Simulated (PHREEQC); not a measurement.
NH3 is added in steps, without added water, to 1 kg of water holding 0.0012 mol/kgw HF, 5.8e-05 mol/kgw NH4F and 0.00081 mol/kgw H4SiO4, at 25 °C. Oxygen is held at 0.21 atm. No CO2 enters from the air. Solids allowed: Quartz. Others were left out.

Base run: PHREEQC, ion-association model, wateq4f.dat. Each further column changes one thing. The table gives H3SiO4- (mol/kgw).

```json
[
 {"NH3 added (mol)": "0", "base": "2.67e-11", "2.8e-05 mol/kgw (CH3)4NCl added": "2.67e-11", "0.00082 mol/kgw (CH3)4NF added": "4.03e-11", "diluted 2-fold with water": "4.26e-11", "no solid may form": "2.06e-10"},
 {"NH3 added (mol)": "0.00025", "base": "3.60e-11", "2.8e-05 mol/kgw (CH3)4NCl added": "3.60e-11", "0.00082 mol/kgw (CH3)4NF added": "5.44e-11", "diluted 2-fold with water": "7.85e-11", "no solid may form": "2.80e-10"},
 {"NH3 added (mol)": "0.0005833", "base": "6.12e-11", "2.8e-05 mol/kgw (CH3)4NCl added": "6.12e-11", "0.00082 mol/kgw (CH3)4NF added": "9.09e-11", "diluted 2-fold with water": "1.84e-9", "no solid may form": "4.77e-10"},
 {"NH3 added (mol)": "0.0008333", "base": "1.11e-10", "2.8e-05 mol/kgw (CH3)4NCl added": "1.11e-10", "0.00082 mol/kgw (CH3)4NF added": "1.62e-10", "diluted 2-fold with water": "9.67e-6", "no solid may form": "…"},
 {"NH3 added (mol)": "0.001167", "base": "1.36e-9", "2.8e-05 mol/kgw (CH3)4NCl added": "1.36e-9", "0.00082 mol/kgw (CH3)4NF added": "…", "diluted 2-fold with water": "2.28e-5", "no solid may form": "1.05e-8"},
 {"NH3 added (mol)": "0.001417", "base": "4.83e-6", "2.8e-05 mol/kgw (CH3)4NCl added": "4.84e-6", "0.00082 mol/kgw (CH3)4NF added": "4.93e-6", "diluted 2-fold with water": "3.22e-5", "no solid may form": "3.10e-5"},
 {"NH3 added (mol)": "0.00175", "base": "1.22e-5", "2.8e-05 mol/kgw (CH3)4NCl added": "1.22e-5", "0.00082 mol/kgw (CH3)4NF added": "…", "diluted 2-fold with water": "4.41e-5", "no solid may form": "7.28e-5"},
 {"NH3 added (mol)": "0.002", "base": "1.76e-5", "2.8e-05 mol/kgw (CH3)4NCl added": "1.76e-5", "0.00082 mol/kgw (CH3)4NF added": "…", "diluted 2-fold with water": "5.27e-5", "no solid may form": "0.000101"}
]
```

Q: What belongs in the gaps?

A: 
- 0.0008333, no solid may form: 8.64e-10
- 0.001167, 0.00082 mol/kgw (CH3)4NF added: 1.94e-9
- 0.00175, 0.00082 mol/kgw (CH3)4NF added: 1.24e-5
- 0.002, 0.00082 mol/kgw (CH3)4NF added: 1.79e-5

SiF6-2 is the database's only silicon fluoride. (CH3)4N+ isn't in the database: it is added as a free cation with an ion size of 4 Å. In at least one series the solution becomes supersaturated in solids that the run did not let form, among them Quartz.
